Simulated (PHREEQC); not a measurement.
Solution (48 °C): 0.0035 mol/kgw HF, 0.008 mol/kgw NH4F, 6.9e-05 mol/kgw (NH4)2SiF6 and 0.00026 mol/kgw H2SO4. Closed to the air; pH follows from the charge balance.

Equilibrium calculation in PHREEQC: ion-association model, phreeqc.dat.

Q: Give the saturation index SI = log(IAP/K) of Quartz (SiO2), SiO2(a) (SiO2), before anything precipitates. Which could form?

A: Quartz -2.47; SiO2(a) -3.60. All of them are undersaturated. (pH 3.64.)

Away from 25 °C the constants follow the database's enthalpies or fits; those with neither stay at their 25 °C values. SiF6-2 is the database's only silicon fluoride.
